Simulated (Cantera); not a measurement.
What does this Cantera script print?

```python
import numpy as np
import cantera as ct

gas_names = """
    O2 CO
""".split()
cond_names = """
    AL(cr) AL(L) AL2O3(a) AL2O3(L) C(gr) Pb(cr) Pb(L) PbO(rd) PbO(yw) PbO(L) V(cr) V(L) V2O3(s) V2O3(L)
""".split()


# ... load() reads the species with a 1 bar reference pressure and builds the phases ...
species = {s.name: s for s in load("nasa_gas.yaml", gas_names) + load("nasa_condensed.yaml", cond_names)}
# Each term lists the table entries of one substance; the one whose range holds T is used.
reactions = {
    '1.333 Al + O2(g) = 0.6667 Al2O3':
        [(-1.3333333333333333, ['AL(cr)', 'AL(L)']), (-1, ['O2']), (0.6666666666666666, ['AL2O3(a)', 'AL2O3(L)'])],
    '2 C + O2(g) = 2 CO(g)':
        [(-2, ['C(gr)']), (-1, ['O2']), (2, ['CO'])],
    '2 Pb + O2(g) = 2 PbO':
        [(-2, ['Pb(cr)', 'Pb(L)']), (-1, ['O2']), (2, ['PbO(rd)', 'PbO(yw)', 'PbO(L)'])],
    '1.333 V + O2(g) = 0.6667 V2O3':
        [(-1.3333333333333333, ['V(cr)', 'V(L)']), (-1, ['O2']), (0.6666666666666666, ['V2O3(s)', 'V2O3(L)'])],
}


def pick(names, T):
    return next(species[n] for n in names if species[n].thermo.min_temp <= T <= species[n].thermo.max_temp)


results = []
for label, terms in reactions.items():
    print(label)
    print("     T/K   dH/kJ  dS/(J/K)   dG/kJ   log10 K")
    for T in [1575, 1775, 1975, 2175, 2375]:
        used = [(nu, pick(names, T)) for nu, names in terms]
        dH = sum(nu * s.thermo.h(T) for nu, s in used) / 1e6
        dS = sum(nu * s.thermo.s(T) for nu, s in used) / 1e3
        dG = dH - T * dS / 1e3
        logK = -dG * 1e6 / (ct.gas_constant * T * np.log(10))
        results.append((label, T, dH, dS, dG, logK, [s.name for _, s in used]))
        print(f"{T:8g} {dH:8.1f} {dS:8.1f} {dG:8.1f} {logK:8.2f}")
```

Result:

```
1.333 Al + O2(g) = 0.6667 Al2O3
     T/K   dH/kJ  dS/(J/K)   dG/kJ   log10 K
    1575  -1124.5   -218.0   -781.1    25.91
    1775  -1122.5   -216.8   -737.7    21.71
    1975  -1120.4   -215.7   -694.4    18.37
    2175  -1118.2   -214.6   -651.4    15.64
    2375  -1040.1   -181.1   -610.1    13.42
2 C + O2(g) = 2 CO(g)
     T/K   dH/kJ  dS/(J/K)   dG/kJ   log10 K
    1575   -231.5    170.7   -500.3    16.59
    1775   -234.4    169.0   -534.3    15.72
    1975   -237.5    167.3   -567.9    15.02
    2175   -240.6    165.8   -601.2    14.44
    2375   -243.9    164.4   -634.3    13.95
2 Pb + O2(g) = 2 PbO
     T/K   dH/kJ  dS/(J/K)   dG/kJ   log10 K
    1575   -365.6   -138.5   -147.5     4.89
    1775   -358.4   -134.2   -120.2     3.54
    1975   -351.3   -130.4    -93.8     2.48
    2175   -344.4   -127.1    -68.0     1.63
    2375   -337.7   -124.1    -42.9     0.94
1.333 V + O2(g) = 0.6667 V2O3
     T/K   dH/kJ  dS/(J/K)   dG/kJ   log10 K
    1575   -791.3   -152.4   -551.2    18.28
    1775   -787.4   -150.1   -521.0    15.33
    1975   -783.3   -147.9   -491.2    12.99
    2175   -779.2   -145.9   -461.8    11.09
    2375   -728.3   -125.0   -431.4     9.49
```

Cantera with NASA thermochemical tables; ideal gases at 1 bar, condensed phases pure. Condensed species are held in their standard states even where they would react or evaporate.
